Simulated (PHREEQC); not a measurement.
Predominance of As at 25 °C: total As 2e-06 mol/kgw, Cl 0.00062, in an inert sodium salt; pH is set by adding NaOH or an inert acid, and the ionic strength runs from 0.012 to 0.15 mol/kgw over the map. No CO2 enters from the air. The second axis is pe, inside the stability field of water, with full redox equilibrium. Solids allowed: Arsenolite, As_native. Others were left out.  Each point names the form that holds most of the As.

All values are PHREEQC results (ion-association model, wateq4f.dat), not measurements.

Which form predominates at each of these points? (1) pH 13, pe 2 (Eh 0.12 V); (2) pH 2, pe 2 (Eh 0.12 V); (3) pH 9, pe 9.5 (Eh 0.56 V); (4) pH 13, pe -2.5 (Eh -0.15 V); (5) pH 6, pe 6.5 (Eh 0.38 V); (6) pH 1, pe 11 (Eh 0.65 V); (7) pH 1, pe 14 (Eh 0.83 V).

(1) AsO4-3; (2) H3AsO3 (aq); (3) HAsO4-2; (4) AsO4-3; (5) H2AsO4-; (6) H3AsO4 (aq); (7) H3AsO4 (aq).

Phases and species missing from the database can't appear, and slow reactions may keep a real system off this map.  Bromine and chlorine redox is not in the database.
